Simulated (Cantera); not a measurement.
Cantera run:

```python
import numpy as np
import cantera as ct

gas_names = [...]  # 139 gases of nasa_gas.yaml made of C, Cu, H, N, O
cond_names = """
    C(gr) C6H6(L) C7H8(L) C8H18(L),n-octa Cu(cr) Cu(L) CuO(s) CuO2H2(s) Cu2O(s) Cu2O(L) H2O(s) H2O(L)
""".split()


# ... load() reads the species with a 1 bar reference pressure and builds the phases ...
atoms = {
    'Cu2O': {'Cu': 2, 'O': 1},
    'CH4': {'C': 1, 'H': 4},
    'N2': {'N': 2},
    'CO': {'C': 1, 'O': 1},
}
top_T = {'C(gr)': 4500, 'CuO(s)': 1390}  # K; cautious upper limits of use, not melting points


# ... equilibrate(T, P, feed) seeds the gas with the atoms and calls Mixture.equilibrate('TP', solver="vcs", rtol=1e-11, max_steps=5000) ...
results = []
feed = {'Cu2O': 1, 'CH4': 2.3, 'N2': 0.13, 'CO': 1.5}  # mol
T = 1723  # K
P = 13332.2  # Pa
mix = equilibrate(T, P, feed)
results.append((T, P, feed, dict(zip(mix.species_names, mix.species_moles))))
print(gas.report(threshold=0.001))
for i in range(1, mix.n_phases):
    print(f"{mix.phase(i).name:16s} {mix.phase_moles(i):12.5e} mol")
```

Result:

```
       temperature   1723 K
          pressure   13332 Pa
           density   0.010759 kg/m^3
  mean mol. weight   11.561 kg/kmol
   phase of matter   gas

                          1 kg             1 kmol
                     ---------------   ---------------
          enthalpy        6.2997e+05        7.2831e+06  J
   internal energy       -6.0917e+05       -7.0427e+06  J
           entropy             20042        2.3171e+05  J/K
    Gibbs function       -3.3902e+07       -3.9195e+08  J
 heat capacity c_p            2950.9             34116  J/K
 heat capacity c_v            2231.8             25802  J/K

                      mass frac. Y      mole frac. X     chem. pot. / RT
                     ---------------   ---------------   ---------------
                CO           0.83626           0.34517               -38
                Cu         0.0087961         0.0016003           -7.2155
                H2           0.11065           0.63453           -21.486
                N2          0.042944          0.017722           -32.497
     [ +135 minor]         0.0013521        0.00098075

C(gr)             1.29559e+00 mol
Cu(L)             1.98838e+00 mol
Cu2O(L)           0.00000e+00 mol
```

These are equilibrium values from Cantera (NASA tables, ideal gas, pure condensed phases), not measurements of a reactor.
